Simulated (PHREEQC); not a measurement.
Predominance of As at 25 °C: total As 0.0002 mol/kgw, in an inert sodium salt; pH is set by adding NaOH or an inert acid, and the ionic strength runs from 0.011 to 0.15 mol/kgw over the map. No CO2 enters from the air. The second axis is pe, inside the stability field of water, with full redox equilibrium. Only these solids could form: Arsenolite, As_native.  Each point names the form that holds most of the As.

All values are PHREEQC results (ion-association model, wateq4f.dat), not measurements.

Task: Which form predominates at each of these points? (1) pH 4, pe 8 (Eh 0.47 V); (2) pH 13, pe 3.5 (Eh 0.21 V); (3) pH 1, pe 15.5 (Eh 0.92 V); (4) pH 1, pe 17 (Eh 1.01 V); (5) pH 3, pe 3.5 (Eh 0.21 V); (6) pH 2, pe 5 (Eh 0.30 V); (7) pH 9, pe 5 (Eh 0.30 V).

Result: (1) H2AsO4-; (2) AsO4-3; (3) H3AsO4 (aq); (4) H3AsO4 (aq); (5) H3AsO3 (aq); (6) H3AsO3 (aq); (7) HAsO4-2.

Phases and species missing from the database can't appear, and slow reactions may keep a real system off this map.
